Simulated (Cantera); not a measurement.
Charge: 1 mol Fe, 3.8 mol NH3, 4 mol CO, equilibrated at 1475 K and 0.00750 bar.

Cantera equilibrium calculation (NASA polynomials, part measured and part estimated; ideal gas, pure solids and liquids). Candidate condensed phases: C, C6H6, C7H8, C8H18, Fe, Fe(CO)5, FeO, Fe(OH)2, Fe(OH)3, Fe2O3, Fe3O4, H2O; 140 gas species. Rates play no part.

Base state: H2 0.491, CO 0.345, N2 0.164, H 0.000105, HCN 2.85e-5, H2O 2.31e-5, Fe 1.16e-5 (mole fractions); condensed: Fe(γ).

Question: What changes in the equilibrium state with this change: 0.28 mol O2 added?

Answer: 
```tsv
species	before	after
H2	0.491	0.454
CO	0.345	0.334
N2	0.164	0.164
H2O	2.31e-5	0.0372
CO2	6.52e-6	0.0110
Fe	1.16e-5	1.16e-5
HCN	2.85e-5	1.52e-8
H	0.000105	0.000101
Fe(γ), mol	1.000	1.000
```
